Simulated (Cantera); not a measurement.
Input (Python, Cantera) and output of one run.

```python
import numpy as np
import cantera as ct

gas_names = [...]  # 113 gases of nasa_gas.yaml made of C, F, H, Si
cond_names = """
    C(gr) C6H6(L) C7H8(L) C8H18(L),n-octa Si(cr) Si(L) SiC(b)
""".split()


# ... load() reads the species with a 1 bar reference pressure and builds the phases ...
atoms = {
    'CF4': {'C': 1, 'F': 4},
    'Si': {'Si': 1},
    'CH4': {'C': 1, 'H': 4},
}
top_T = {'C(gr)': 4500, 'SiC(b)': 3050}  # K; cautious upper limits of use, not melting points


# ... equilibrate(T, P, feed) seeds the gas with the atoms and calls Mixture.equilibrate('TP', solver="vcs", rtol=1e-11, max_steps=5000) ...
results = []
P = 133.322  # Pa
for T in [1298, 1498, 1698, 1898, 2098, 2298, 2498, 2698, 2898, 3098]:
    for m in [0.088, 0.12, 0.16, 0.22, 0.3, 0.4, 0.55, 0.74, 1, 1.4, 1.9]:
        feed = {'CF4': 1, 'Si': m, 'CH4': 0.97}  # mol
        mix = equilibrate(T, P, feed)
        results.append((T, P, feed, dict(zip(mix.species_names, mix.species_moles))))

for T, P, feed, n in results:
    print(f"{T:7g} {feed['Si']:10.4g}  " + (" + ".join(c for c in cond_names if n.get(c, 0) > 1e-12) or "gas only"))
```

It prints:

```
   1298      0.088  C(gr)
   1298       0.12  C(gr)
   1298       0.16  C(gr)
   1298       0.22  C(gr)
   1298        0.3  C(gr)
   1298        0.4  C(gr)
   1298       0.55  C(gr)
   1298       0.74  C(gr)
   1298          1  C(gr)
   1298        1.4  C(gr) + SiC(b)
   1298        1.9  C(gr) + SiC(b)
   1498      0.088  C(gr)
   1498       0.12  C(gr)
   1498       0.16  C(gr)
   1498       0.22  C(gr)
   1498        0.3  C(gr)
   1498        0.4  C(gr)
   1498       0.55  C(gr)
   1498       0.74  C(gr)
   1498          1  C(gr)
   1498        1.4  C(gr) + SiC(b)
   1498        1.9  C(gr) + SiC(b)
   1698      0.088  C(gr)
   1698       0.12  C(gr)
   1698       0.16  C(gr)
   1698       0.22  C(gr)
   1698        0.3  C(gr)
   1698        0.4  C(gr)
   1698       0.55  C(gr)
   1698       0.74  C(gr)
   1698          1  C(gr)
   1698        1.4  C(gr) + SiC(b)
   1698        1.9  C(gr) + SiC(b)
   1898      0.088  C(gr)
   1898       0.12  C(gr)
   1898       0.16  C(gr)
   1898       0.22  C(gr)
   1898        0.3  C(gr)
   1898        0.4  C(gr)
   1898       0.55  C(gr)
   1898       0.74  C(gr)
   1898          1  C(gr)
   1898        1.4  C(gr) + SiC(b)
   1898        1.9  C(gr) + SiC(b)
   2098      0.088  C(gr)
   2098       0.12  C(gr)
   2098       0.16  C(gr)
   2098       0.22  C(gr)
   2098        0.3  C(gr)
   2098        0.4  C(gr)
   2098       0.55  C(gr)
   2098       0.74  C(gr)
   2098          1  C(gr)
   2098        1.4  C(gr)
   2098        1.9  C(gr) + SiC(b)
   2298      0.088  C(gr)
   2298       0.12  C(gr)
   2298       0.16  C(gr)
   2298       0.22  C(gr)
   2298        0.3  C(gr)
   2298        0.4  C(gr)
   2298       0.55  C(gr)
   2298       0.74  C(gr)
   2298          1  C(gr)
   2298        1.4  C(gr)
   2298        1.9  C(gr)
   2498      0.088  C(gr)
   2498       0.12  C(gr)
   2498       0.16  C(gr)
   2498       0.22  C(gr)
   2498        0.3  C(gr)
   2498        0.4  C(gr)
   2498       0.55  C(gr)
   2498       0.74  C(gr)
   2498          1  C(gr)
   2498        1.4  C(gr)
   2498        1.9  C(gr)
   2698      0.088  C(gr)
   2698       0.12  C(gr)
   2698       0.16  C(gr)
   2698       0.22  C(gr)
   2698        0.3  C(gr)
   2698        0.4  C(gr)
   2698       0.55  C(gr)
   2698       0.74  C(gr)
   2698          1  C(gr)
   2698        1.4  C(gr)
   2698        1.9  C(gr)
   2898      0.088  C(gr)
   2898       0.12  C(gr)
   2898       0.16  C(gr)
   2898       0.22  C(gr)
   2898        0.3  C(gr)
   2898        0.4  C(gr)
   2898       0.55  C(gr)
   2898       0.74  C(gr)
   2898          1  C(gr)
   2898        1.4  gas only
   2898        1.9  gas only
   3098      0.088  gas only
   3098       0.12  gas only
   3098       0.16  gas only
   3098       0.22  gas only
   3098        0.3  gas only
   3098        0.4  gas only
   3098       0.55  gas only
   3098       0.74  gas only
   3098          1  gas only
   3098        1.4  gas only
   3098        1.9  gas only
```

Cantera equilibrium calculation (NASA polynomials, part measured and part estimated; ideal gas, pure solids and liquids). The tables' values for SiF2, SiF3 are old estimates.
